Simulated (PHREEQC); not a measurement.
Predominance of As at 25 °C: total As 1e-08 mol/kgw, in an inert sodium salt; pH is set by adding NaOH or an inert acid, and the ionic strength runs from 0.010 to 0.15 mol/kgw over the map. No CO2 enters from the air. The second axis is pe, inside the stability field of water, with full redox equilibrium. The run lets Arsenolite, As_native precipitate or redissolve, and no other solid.  Each point names the form that holds most of the As.

Equilibrium calculation in PHREEQC: ion-association model, wateq4f.dat.

**Question.** At pe = -5, how does the predominant form change with pH (grid from 6 to 13, step 1)?

**Answer.** As_native (solid) at pH 6; H3AsO3 (aq) at pH 7 to 9; HAsO4-2 at pH 10 to 11; AsO4-3 at pH 12 to 13.

**Question.** At pe = -2, how does the predominant form change with pH (grid from 3 to 13, step 1)?

**Answer.** As_native (solid) at pH 3; H3AsO3 (aq) at pH 4 to 8; HAsO4-2 at pH 9 to 11; AsO4-3 at pH 12 to 13.

Phases and species missing from the database can't appear, and slow reactions may keep a real system off this map.
